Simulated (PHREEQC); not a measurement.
0.02 mol of Pyrite (FeS2) reacts with 1 kg of water holding 0.3 mmol/kgw NaHCO3 at 25 °C by the database's rate law, with log area 1.8 (m² per mol), exponents 0.67, 0.5 (O2) and -0.11 (H+). Oxygen alone is held at its pressure in air (log pO2 = -0.68). CO2 from the air is kept out. Precipitation was switched off in this run.

Equilibrium calculation in PHREEQC: ion-association model, phreeqc.dat.

| time (s) | pH | dissolved Fe (mol/kgw) | dissolved S (mol/kgw) |
|---|---|---|---|
| 3000 | 7.69 | 2.96e-6 | 5.93e-6 |
| 4750 | (withheld) | 4.56e-6 | 9.12e-6 |
| 7540 | 7.35 | 7.00e-6 | 1.40e-5 |
| 11900 | (withheld) | 1.06e-5 | 2.13e-5 |
| 18900 | (withheld) | 1.62e-5 | 3.24e-5 |
| 30000 | (withheld) | 2.46e-5 | 4.92e-5 |
| 47500 | 6.51 | 3.70e-5 | 7.41e-5 |
| 75400 | 6.20 | 5.55e-5 | 0.000111 |
| 119000 | (withheld) | 8.16e-5 | 0.000163 |
| 189000 | (withheld) | 0.000115 | 0.000230 |
| 300000 | 3.94 | 0.000157 | 0.000314 |
| 475000 | (withheld) | 0.000217 | 0.000434 |
| 754000 | 3.45 | 0.000307 | 0.000614 |
| 1190000 | 3.29 | 0.000441 | 0.000881 |
| 1890000 | (withheld) | 0.000646 | 0.00129 |
| 3000000 | 3.00 | 0.000956 | 0.00191 |

Fill in the missing entries.


- 4750, pH: 7.53
- 11900, pH: 7.17
- 18900, pH: 6.97
- 30000, pH: 6.75
- 119000, pH: 5.68
- 189000, pH: 4.46
- 475000, pH: 3.66
- 1890000, pH: 3.14

Along this series the solution becomes supersaturated in solids that the run did not let form, among them Fe(OH)3(a).
